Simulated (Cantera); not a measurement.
## Reactions in the system C-Cl-Ti

Source: NASA polynomial tables (part measured, part estimated), evaluated in Cantera. Values are per mole of reaction as written; species without (g) are pure solids or liquids, kept so even where they would boil at 1 bar. TiC: taken at fixed stoichiometry.

TiC + 3 TiCl₄ ⇌ 4 TiCl₃(g) + C

```json
[
 {"T (K)": "300", "ΔH° (kJ)": "439.0", "ΔS° (J/K)": "490.7", "ΔG° (kJ)": "291.8", "log10 K": "-50.81"},
 {"T (K)": "350", "ΔH° (kJ)": "430.8", "ΔS° (J/K)": "465.3", "ΔG° (kJ)": "267.9", "log10 K": "-39.99"},
 {"T (K)": "375", "ΔH° (kJ)": "426.8", "ΔS° (J/K)": "454.4", "ΔG° (kJ)": "256.4", "log10 K": "-35.72"},
 {"T (K)": "400", "ΔH° (kJ)": "423.0", "ΔS° (J/K)": "444.4", "ΔG° (kJ)": "245.2", "log10 K": "-32.02"},
 {"T (K)": "425", "ΔH° (kJ)": "419.2", "ΔS° (J/K)": "435.2", "ΔG° (kJ)": "234.2", "log10 K": "-28.79"},
 {"T (K)": "450", "ΔH° (kJ)": "415.4", "ΔS° (J/K)": "426.7", "ΔG° (kJ)": "223.4", "log10 K": "-25.94"},
 {"T (K)": "475", "ΔH° (kJ)": "411.8", "ΔS° (J/K)": "418.7", "ΔG° (kJ)": "212.9", "log10 K": "-23.41"},
 {"T (K)": "500", "ΔH° (kJ)": "408.1", "ΔS° (J/K)": "411.2", "ΔG° (kJ)": "202.5", "log10 K": "-21.16"},
 {"T (K)": "525", "ΔH° (kJ)": "404.5", "ΔS° (J/K)": "404.2", "ΔG° (kJ)": "192.3", "log10 K": "-19.13"},
 {"T (K)": "550", "ΔH° (kJ)": "401.0", "ΔS° (J/K)": "397.6", "ΔG° (kJ)": "182.3", "log10 K": "-17.31"}
]
```

TiCl₂ + CCl₄(g) ⇌ 6 Cl(g) + TiC

```csv
T (K),ΔH° (kJ),ΔS° (J/K),ΔG° (kJ),log10 K
300,1155.0,618.0,969.6,-168.82
350,1155.6,619.7,938.7,-140.08
375,1155.8,620.5,923.1,-128.59
400,1156.1,621.2,907.6,-118.52
425,1156.3,621.8,892.1,-109.64
450,1156.6,622.4,876.5,-101.74
475,1156.8,622.9,861.0,-94.68
500,1157.1,623.3,845.4,-88.32
525,1157.3,623.7,829.8,-82.56
550,1157.5,624.1,814.2,-77.33
```

2 Cl₂(g) + TiC ⇌ TiCl₄ + C

```csv
T (K),ΔH° (kJ),ΔS° (J/K),ΔG° (kJ),log10 K
300,-620.0,-211.9,-556.4,96.88
350,-617.5,-204.2,-546.0,81.49
375,-616.3,-200.8,-540.9,75.35
400,-615.1,-197.8,-536.0,69.99
425,-613.9,-195.0,-531.1,65.27
450,-612.8,-192.4,-526.2,61.08
475,-611.7,-190.0,-521.4,57.34
500,-610.5,-187.7,-516.7,53.98
525,-609.4,-185.5,-512.1,50.95
550,-608.3,-183.4,-507.4,48.19
```

4 Cl₂(g) + TiC ⇌ CCl₄(g) + TiCl₄

```
T (K)  ΔH° (kJ)  ΔS° (J/K)  ΔG° (kJ)  log10 K
-----  --------  ---------  --------  -------
300      -715.8     -353.7    -609.7   106.15
350      -712.9     -344.7    -592.2    88.38
375      -711.4     -340.8    -583.6    81.29
400      -710.1     -337.2    -575.2    75.11
425      -708.7     -333.9    -566.8    69.66
450      -707.3     -330.8    -558.5    64.82
475      -705.9     -327.8    -550.2    60.51
500      -704.6     -325.0    -542.1    56.63
525      -703.2     -322.4    -534.0    53.13
550      -701.9     -319.9    -525.9    49.95
```
